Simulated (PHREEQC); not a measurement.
PHREEQC input (ion-association model, wateq4f.dat):

```
SOLUTION 1
  temp 25
  units mol/kgw
  pH 7 charge
  C(4) 0.11
  K 0.22
END
```

Output (species under 1e-08 mol/kgw left out):

```
Initial solution 1.

-----------------------------Solution composition------------------------------

	Elements           Molality       Moles

	C(4)              1.100e-01   1.100e-01
	K                 2.200e-01   2.200e-01

----------------------------Description of solution----------------------------

                                       pH  =  11.374      Charge balance
                                       pe  =   4.000
                        Activity of water  =   0.994
                 Ionic strength (mol/kgw)  =   3.265e-01
                       Mass of water (kg)  =   1.000e+00
                 Total alkalinity (eq/kg)  =   2.200e-01
                       Total CO2 (mol/kg)  =   1.100e-01
                       Temperature (°C)  =  25.00
                  Electrical balance (eq)  =  -6.047e-14
 Percent error, 100*(Cat-|An|)/(Cat+|An|)  =  -0.00
                               Iterations  =   9
                                  Total H  = 1.110195e+02
                                  Total O  = 5.583975e+01

----------------------------Distribution of species----------------------------

                                               Log       Log       Log    mole V
   Species          Molality    Activity  Molality  Activity     Gamma  cm³/mol

   OH-             3.531e-03   2.355e-03    -2.452    -2.628    -0.176     (0)
   H2O             5.551e+01   9.943e-01     1.744    -0.002     0.000     18.07
C(4)          1.100e-01
   CO3-2           1.065e-01   2.807e-02    -0.973    -1.552    -0.579     (0)
   HCO3-           3.531e-03   2.530e-03    -2.452    -2.597    -0.145     (0)
   CO2             2.243e-08   2.418e-08    -7.649    -7.617     0.033     (0)
K             2.200e-01
   K+              2.200e-01   1.484e-01    -0.658    -0.829    -0.171     (0)

------------------------------Saturation indices-------------------------------

  Phase               SI** log IAP   log K(298 K,   1 atm)

  CO2(g)           -6.15     -7.62   -1.47  CO2
  H2(g)           -30.75    -33.90   -3.15  H2
  H2O(g)           -1.51     -0.00    1.51  H2O
  O2(g)           -21.70    -24.59   -2.89  O2

**For a gas, SI = log10(fugacity). Fugacity = pressure * phi / 1 atm.
  For ideal gases, phi = 1.
```

This is a speciation only: nothing precipitates in the calculation. Rows of some solids may be left out of the saturation table. The pe isn't typed and stays at its default of 4, so the indices of metals, sulfur and redox gases mean little.
